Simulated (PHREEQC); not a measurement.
PHREEQC input (ion-association model, wateq4f.dat):

```
SOLUTION 1
  temp 25
  units mol/kgw
  pH 7 charge
  Cl 0.97062
  Cu(2) 0.12
  Na 0.00062
  C(4) 1 CO2(g) -3.5
END
```

Output (species under 1e-08 mol/kgw left out):

```
Initial solution 1.

-----------------------------Solution composition------------------------------

	Elements           Molality       Moles

	C(4)              8.558e-06   8.558e-06  Equilibrium with CO2(g)
	Cl                9.706e-01   9.706e-01
	Cu(2)             1.200e-01   1.200e-01
	Na                6.200e-04   6.200e-04

----------------------------Description of solution----------------------------

                                       pH  =   0.266      Charge balance
                                       pe  =   4.000
                        Activity of water  =   0.970
                 Ionic strength (mol/kgw)  =   9.970e-01
                       Mass of water (kg)  =   1.000e+00
                 Total alkalinity (eq/kg)  =  -7.300e-01
                       Total CO2 (mol/kg)  =   8.558e-06
                       Temperature (°C)  =  25.00
                  Electrical balance (eq)  =   1.084e-10
 Percent error, 100*(Cat-|An|)/(Cat+|An|)  =   0.00
                               Iterations  =  10
                                  Total H  = 1.117424e+02
                                  Total O  = 5.550623e+01

----------------------------Distribution of species----------------------------

                                               Log       Log       Log    mole V
   Species          Molality    Activity  Molality  Activity     Gamma  cm³/mol

   H+              7.300e-01   5.426e-01    -0.137    -0.266    -0.129      0.00
   H2O             5.551e+01   9.699e-01     1.744    -0.013     0.000     18.07
C(4)          8.558e-06
   CO2             8.558e-06   1.077e-05    -5.068    -4.968     0.100     (0)
Cl            9.706e-01
   Cl-             9.210e-01   5.523e-01    -0.036    -0.258    -0.222     (0)
   CuCl+           3.858e-02   2.323e-02    -1.414    -1.634    -0.220     (0)
   CuCl2           5.477e-03   6.891e-03    -2.261    -2.162     0.100     (0)
   CuCl3-          2.242e-05   1.350e-05    -4.649    -4.870    -0.220     (0)
   CuCl4-2         2.209e-07   3.737e-08    -6.656    -7.427    -0.772     (0)
Cu(2)         1.200e-01
   Cu+2            7.592e-02   1.563e-02    -1.120    -1.806    -0.686     (0)
   CuCl+           3.858e-02   2.323e-02    -1.414    -1.634    -0.220     (0)
   CuCl2           5.477e-03   6.891e-03    -2.261    -2.162     0.100     (0)
   CuCl3-          2.242e-05   1.350e-05    -4.649    -4.870    -0.220     (0)
   CuCl4-2         2.209e-07   3.737e-08    -6.656    -7.427    -0.772     (0)
Na            6.200e-04
   Na+             6.200e-04   4.435e-04    -3.208    -3.353    -0.145     (0)

------------------------------Saturation indices-------------------------------

  Phase               SI** log IAP   log K(298 K,   1 atm)

  Atacamite       -10.45     -3.11    7.34  Cu2(OH)3Cl
  Azurite         -30.27    -26.52    3.75  Cu3(OH)2(CO3)2
  CO2(g)           -3.50     -4.97   -1.47  CO2
  Cu(OH)2          -9.94     -1.30    8.64  Cu(OH)2
  CuCO3           -13.31    -22.94   -9.63  CuCO3
  H2(g)            -8.53    -11.68   -3.15  H2
  H2O(g)           -1.52     -0.01    1.51  H2O
  Halite           -5.19     -3.61    1.58  NaCl
  Malachite       -19.06    -13.91    5.15  Cu2(OH)2CO3
  Melanothallite   -6.05     -2.32    3.73  CuCl2
  Nahcolite       -13.87    -14.42   -0.55  NaHCO3
  Natron          -26.66    -27.97   -1.31  Na2CO3:10H2O
  O2(g)           -66.15    -69.04   -2.89  O2
  Tenorite         -8.91     -1.29    7.62  CuO
  Thermonatrite   -27.98    -27.85    0.12  Na2CO3:H2O
  Trona           -41.49    -42.28   -0.80  NaHCO3:Na2CO3:2H2O

**For a gas, SI = log10(fugacity). Fugacity = pressure * phi / 1 atm.
  For ideal gases, phi = 1.
```

This is a speciation only: nothing precipitates in the calculation. The ionic strength is past about 0.7 mol/kgw, beyond the range of this activity model, so the values are rough. Complexes and solids missing from the database can't appear. Rows of some solids may be left out of the saturation table. The pe isn't typed and stays at its default of 4, so the indices of metals, sulfur and redox gases mean little.
